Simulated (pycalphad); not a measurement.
Computed with pycalphad from the COST 507 light-alloy database (1999), at 1 atm. The data set is of 1999 and partly superseded. Amounts are mole fractions of atoms.

### Question
Give the equilibrium state of Mg-2.4Si-11.77Cu (at.%) at 297 °C.

### Answer
```
T = 570.00 K, P = 101325 Pa, N = 1 mol of atoms
G = -25657 J/mol, H = 2173 J/mol, S = 48.83 J/(mol K)  (SER reference)
chemical potentials (J/mol): Mg -21146, Si -72942, Cu -48913
phase             fraction      x(Mg)      x(Si)      x(Cu)
HCP_A3              0.5750     1.0000   4.77e-09   3.19e-05
CUMG2               0.3530     0.6667       none     0.3333
MG2SI               0.0720     0.6667     0.3333       none
```

### Question
Give the equilibrium state of Mg-2.4Si-11.77Cu (at.%) at 537 °C.

### Answer
```
T = 810.00 K, P = 101325 Pa, N = 1 mol of atoms
G = -39279 J/mol, H = 18652 J/mol, S = 71.52 J/(mol K)  (SER reference)
chemical potentials (J/mol): Mg -34421, Si -78814, Cu -66648
phase             fraction      x(Mg)      x(Si)      x(Cu)
LIQUID              0.9795     0.8623     0.0175     0.1202
MG2SI               0.0205     0.6667     0.3333       none
```

Database names, with the compositions (at.%) that they take in these runs: MG2SI: Mg 67 Si 33; CUMG2: Mg 67 Cu 33. HCP_A3 is hcp. An entry "none" or "no" means that the model of the phase leaves that element out.
